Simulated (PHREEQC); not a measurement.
Predominance of Fe at 25 °C: total Fe 1e-05 mol/kgw, in an inert sodium salt; pH is set by adding NaOH or an inert acid, and the ionic strength runs from 0.0010 to 0.14 mol/kgw over the map. No CO2 enters from the air. The second axis is pe, inside the stability field of water, with full redox equilibrium. Solids allowed: Hematite, Magnetite. Others were left out.  Each point names the form that holds most of the Fe.

Computed with PHREEQC (ion-association model, wateq4f.dat).

Q: At pe = 17, how does the predominant form change with pH (grid from 1 to 3, step 1)?

A: Fe+3 at pH 1; Hematite (solid) at pH 2 to 3.

Q: At pe = -7, how does the predominant form change with pH (grid from 8 to 13, step 1)?

A: Magnetite (solid) at pH 8 to 10; Hematite (solid) at pH 11 to 13.

Phases and species missing from the database can't appear, and slow reactions may keep a real system off this map.  Solid Fe(OH)2 and iron metal are not in the database.
